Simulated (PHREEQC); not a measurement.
PHREEQC input (ion-association model, wateq4f.dat):

```
SOLUTION 1
  temp 20
  units mol/kgw
  pH 7 charge
  F 0.078
  C(4) 0.23
  Na 0.46
  Cl 0.0052
END
```

Output:

```
Initial solution 1.

-----------------------------Solution composition------------------------------

	Elements           Molality       Moles

	C(4)              2.300e-01   2.300e-01
	Cl                5.200e-03   5.200e-03
	F                 7.800e-02   7.800e-02
	Na                4.600e-01   4.600e-01

----------------------------Description of solution----------------------------

                                       pH  =   9.839      Charge balance
                                       pe  =   4.000
                        Activity of water  =   0.988
                 Ionic strength (mol/kgw)  =   4.276e-01
                       Mass of water (kg)  =   1.000e+00
                 Total alkalinity (eq/kg)  =   3.768e-01
                       Total CO2 (mol/kg)  =   2.300e-01
                       Temperature (°C)  =  20.00
                  Electrical balance (eq)  =  -2.502e-09
 Percent error, 100*(Cat-|An|)/(Cat+|An|)  =  -0.00
                               Iterations  =   7
                                  Total H  = 1.110957e+02
                                  Total O  = 5.619627e+01

----------------------------Distribution of species----------------------------

                                               Log       Log       Log    mole V
   Species          Molality    Activity  Molality  Activity     Gamma  cm³/mol

   OH-             7.159e-05   4.633e-05    -4.145    -4.334    -0.189     (0)
   H+              1.879e-10   1.449e-10    -9.726    -9.839    -0.113      0.00
   H2O             5.551e+01   9.885e-01     1.744    -0.005     0.000     18.05
C(4)          2.300e-01
   NaCO3-          8.290e-02   5.824e-02    -1.081    -1.235    -0.153     (0)
   HCO3-           7.615e-02   5.350e-02    -1.118    -1.272    -0.153     (0)
   CO3-2           6.384e-02   1.556e-02    -1.195    -1.808    -0.613     (0)
   NaHCO3          7.086e-03   7.819e-03    -2.150    -2.107     0.043     (0)
   CO2             1.712e-05   1.889e-05    -4.767    -4.724     0.043     (0)
Cl            5.200e-03
   Cl-             5.200e-03   3.415e-03    -2.284    -2.467    -0.183     (0)
F             7.800e-02
   F-              7.171e-02   4.641e-02    -1.144    -1.333    -0.189     (0)
   NaF             6.289e-03   6.940e-03    -2.201    -2.159     0.043     (0)
   HF              8.358e-09   9.223e-09    -8.078    -8.035     0.043     (0)
   HF2-            2.433e-09   1.575e-09    -8.614    -8.803    -0.189     (0)
   H2F2            2.400e-16   2.649e-16   -15.620   -15.577     0.043     (0)
H(0)          2.832e-31
   H2              1.416e-31   1.563e-31   -30.849   -30.806     0.043     (0)
Na            4.600e-01
   Na+             3.637e-01   2.599e-01    -0.439    -0.585    -0.146     (0)
   NaCO3-          8.290e-02   5.824e-02    -1.081    -1.235    -0.153     (0)
   NaHCO3          7.086e-03   7.819e-03    -2.150    -2.107     0.043     (0)
   NaF             6.289e-03   6.940e-03    -2.201    -2.159     0.043     (0)
O(0)          6.909e-33
   O2              3.454e-33   3.812e-33   -32.462   -32.419     0.043     (0)

------------------------------Saturation indices-------------------------------

  Phase               SI** log IAP   log K(293 K,   1 atm)

  CO2(g)           -3.32     -4.72   -1.41  CO2
  H2(g)           -27.68    -30.81   -3.13  H2
  H2O(g)           -1.65     -0.01    1.64  H2O
  Halite           -4.62     -3.05    1.57  NaCl
  Nahcolite        -1.26     -1.86   -0.59  NaHCO3
  Natron           -1.52     -3.03   -1.51  Na2CO3:10H2O
  O2(g)           -29.56    -32.42   -2.85  O2
  Thermonatrite    -3.14     -2.98    0.16  Na2CO3:H2O
  Trona            -4.28     -4.85   -0.57  NaHCO3:Na2CO3:2H2O

**For a gas, SI = log10(fugacity). Fugacity = pressure * phi / 1 atm.
  For ideal gases, phi = 1.
```

No solid was allowed to form. Rows of some solids may be left out of the saturation table. The pe isn't typed and stays at its default of 4, so the indices of metals, sulfur and redox gases mean little.
